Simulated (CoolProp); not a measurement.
A single-stage vapour-compression cycle with R1123: evaporating at 254.15 K (dew point), condensing at 312.15 K (bubble point), superheat 2 K, subcooling 0 K, compressor efficiency 0.7, no pressure losses. Each further row changes one setting.

Values from CoolProp's reference Helmholtz-energy equation of state, Akasaka 2020.

```
case                              cooling COP  pressure ratio  discharge temperature (K)  refrigerating effect (kJ/kg)  volumetric capacity (kJ/m³)
--------------------------------  -----------  --------------  -------------------------  ----------------------------  ---------------------------
as stated                                1.86            4.97                      342.9                           101                         2640
evaporating temperature 259.15 K         2.15            4.20                      339.8                           103                         3180
condensing temperature 307.15 K          2.20            4.43                      336.1                           111                         2880
subcooling 5 K                           2.05            4.97                      342.9                           111                         2900
superheat 12 K                           1.90            4.97                      353.4                           110                         2710
compressor efficiency 0.6                1.60            4.97                      350.5                           101                         2640
```
